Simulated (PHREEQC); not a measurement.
0.075 g of hydrous ferric oxide (600 m²/g; 0.2 weak and 0.005 strong sites per Fe, Dzombak-Morel constants, diffuse double layer) in 1 kg of water with 0.01 mol/kgw of an inert sodium salt and 1.9e-05 mol/kgw NaAsO2, at 25 °C; the pH is set by adding NaOH or the inert anion's acid. No oxygen is let in. CO2 from the air is kept out. No solid was allowed to form.

Model: ion-association model, wateq4f.dat, run in PHREEQC.

Q: Predict surface charge σ (C/m²), surface potential ψ (mV) at pH = 7.5, 8.

A: 
```json
[
 {"pH": "7.5", "surface charge σ (C/m²)": "0.008", "surface potential ψ (mV)": "33"},
 {"pH": "8", "surface charge σ (C/m²)": "0.001", "surface potential ψ (mV)": "6"}
]
```

Complexes and solids missing from the database can't appear. The oxide is taken as insoluble; below pH 4 it would dissolve.
